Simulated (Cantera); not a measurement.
## Thermodynamics of nitride etching, feed TiN + Cl2 + N2

Charge: 1 mol TiN, 0.52 mol Cl2, 2.7 mol N2, equilibrated at 1.20 Pa.

Method: chemical equilibrium by Gibbs-energy minimisation in Cantera with the NASA 1993 tables (ideal gas, pure condensed phases). Candidate condensed phases: Ti, TiCl2, TiCl3, TiCl4, TiN; 9 gas species. The tables' values for TiCl2 are old estimates; treat these amounts as uncertain. TiN: taken at fixed stoichiometry. Rates play no part.

From 748 K to 1398 K the condensed part is TiN(s). The main Ti-bearing gas is TiCl4 at 748 K and TiCl3 at 1398 K.

```csv
T (K),x N2,x TiCl3,x TiCl4,x TiCl2,x Cl,n TiN(s)
748,0.916,0.000190,0.0840,1.54e-12,1.30e-10,0.740
798,0.916,0.000607,0.0837,3.50e-11,1.32e-9,0.740
848,0.915,0.00168,0.0828,5.45e-10,1.02e-8,0.739
898,0.915,0.00411,0.0809,6.19e-9,6.26e-8,0.737
948,0.914,0.00895,0.0771,5.35e-8,3.15e-7,0.733
998,0.912,0.0174,0.0706,3.63e-7,1.34e-6,0.726
1048,0.909,0.0300,0.0607,1.97e-6,4.86e-6,0.717
1098,0.906,0.0460,0.0482,8.77e-6,1.54e-5,0.704
1148,0.902,0.0627,0.0351,3.24e-5,4.28e-5,0.690
1198,0.899,0.0772,0.0238,0.000102,0.000107,0.679
1248,0.896,0.0878,0.0153,0.000279,0.000244,0.670
1298,0.895,0.0946,0.00963,0.000689,0.000514,0.663
1348,0.893,0.0984,0.00602,0.00155,0.00102,0.659
1398,0.891,0.0997,0.00378,0.00325,0.00190,0.656
```
x: gas mole fraction; n: condensed amount in mol.
